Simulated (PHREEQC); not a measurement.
5 g of hydrous ferric oxide (600 m²/g; 0.2 weak and 0.005 strong sites per Fe, Dzombak-Morel constants, diffuse double layer) in 1 kg of water with 0.001 mol/kgw of an inert sodium salt and 0.24 mmol/kgw NaF, at 25 °C; the pH is set by adding NaOH or the inert anion's acid. Oxygen is held at 0.21 atm. No CO2 enters from the air. No solid was allowed to form.

Base run: PHREEQC, ion-association model, wateq4f.dat. Each further column changes one thing. The table gives F sorbed (%).

| pH | base | 0.011 mol/kgw CdCl2 added |
|---|---|---|
| 3 | 99.8 | 99.2 |
| 3.38 | 99.8 | 99.4 |
| 3.75 | 99.8 | 99.4 |
| 4.5 | 99.7 | 99.2 |
| 4.88 | 99.6 | 98.8 |
| 5.25 | 99.3 | 98.2 |
| 5.62 | 98.6 | 97.1 |
| 6.38 | 93.8 | 92.5 |
| 6.75 | 87.3 | 89.5 |
| 7.12 | 75.6 | 84.8 |
| 7.5 | 57.4 | 75.9 |
| 8.25 | 20.6 | 42.4 |
| 8.62 | 10.2 | 24.9 |
| 9 | 4.7 | 12.4 |

The oxide is taken as insoluble; below pH 4 it would dissolve. In at least one series the solution becomes supersaturated in solids that the run did not let form, among them Cd(OH)2, CdOHCl.
